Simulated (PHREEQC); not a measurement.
PHREEQC input (ion-association model, phreeqc.dat):

```
SOLUTION_MASTER_SPECIES
  Tma  Tma+  0  Tma  74.145  # tetramethylammonium, taken as a free cation
SOLUTION_SPECIES
  Tma+ = Tma+
    -log_k 0
    -gamma 4.0 0
SOLUTION 1
  temp 25
  units mmol/kgw
  pH 7 charge
  F 1.4
  Tma 0.1
  Si 0.069
END
```

Output:

```
Initial solution 1.

-----------------------------Solution composition------------------------------

	Elements           Molality       Moles

	F                 1.400e-03   1.400e-03
	Si                6.900e-05   6.900e-05
	Tma               1.000e-04   1.000e-04

----------------------------Description of solution----------------------------

                                       pH  =   3.210      Charge balance
                                       pe  =   4.000
    Specific Conductance (µS/cm,  25°C)  = 256
                        Density (g/cm³)  =   0.99707
                               Volume (L)  =   1.00298
                        Activity of water  =   1.000
                 Ionic strength (mol/kgw)  =   7.376e-04
                       Mass of water (kg)  =   1.000e+00
                 Total alkalinity (eq/kg)  =  -1.300e-03
                       Temperature (°C)  =  25.00
                  Electrical balance (eq)  =  -5.209e-15
 Percent error, 100*(Cat-|An|)/(Cat+|An|)  =  -0.00
                               Iterations  =   9
                                  Total H  = 1.110140e+02
                                  Total O  = 5.550648e+01

----------------------------Distribution of species----------------------------

                                               Log       Log       Log    mole V
   Species          Molality    Activity  Molality  Activity     Gamma  cm³/mol

   H+              6.355e-04   6.170e-04    -3.197    -3.210    -0.013      0.00
   OH-             1.692e-11   1.640e-11   -10.772   -10.785    -0.013     -4.11
   H2O             5.551e+01   1.000e+00     1.744    -0.000     0.000     18.07
F             1.400e-03
   F-              7.295e-04   7.073e-04    -3.137    -3.150    -0.013     -1.32
   HF              6.544e-04   6.545e-04    -3.184    -3.184     0.000     12.50
   SiF6-2          2.077e-06   1.838e-06    -5.683    -5.736    -0.053     42.55
   HF2-            1.832e-06   1.776e-06    -5.737    -5.751    -0.013     22.06
H(0)          5.389e-18
   H2              2.695e-18   2.695e-18   -17.569   -17.569     0.000     28.61
O(0)          0.000e+00
   O2              0.000e+00   0.000e+00   -57.241   -57.241     0.000     30.40
Si            6.900e-05
   H4SiO4          6.692e-05   6.693e-05    -4.174    -4.174     0.000     52.08
   SiF6-2          2.077e-06   1.838e-06    -5.683    -5.736    -0.053     42.55
   H3SiO4-         1.650e-11   1.600e-11   -10.783   -10.796    -0.013     27.97
   H2SiO4-2        1.992e-21   1.763e-21   -20.701   -20.754    -0.053     (0)
Tma           1.000e-04
   Tma+            1.000e-04   9.697e-05    -4.000    -4.013    -0.013     (0)

------------------------------Saturation indices-------------------------------

  Phase               SI** log IAP   log K(298 K,   1 atm)

  Chalcedony       -0.62     -4.17   -3.55  SiO2
  H2(g)           -14.47    -17.57   -3.10  H2
  H2O(g)           -1.50     -0.00    1.50  H2O
  O2(g)           -54.35    -57.24   -2.89  O2
  Quartz           -0.19     -4.17   -3.98  SiO2
  SiO2(a)          -1.46     -4.17   -2.71  SiO2

**For a gas, SI = log10(fugacity). Fugacity = pressure * phi / 1 atm.
  For ideal gases, phi = 1.
```

Precipitation was switched off in this run. Species that the database lacks are ignored. (CH3)4N+ isn't in the database: it is added as a free cation with an ion size of 4 Å. SiF6-2 is the database's only silicon fluoride. Rows of some solids may be left out of the saturation table. The pe isn't typed and stays at its default of 4, so the indices of metals, sulfur and redox gases mean little. The printed conductance leaves out ions that have no diffusion coefficient in the database.
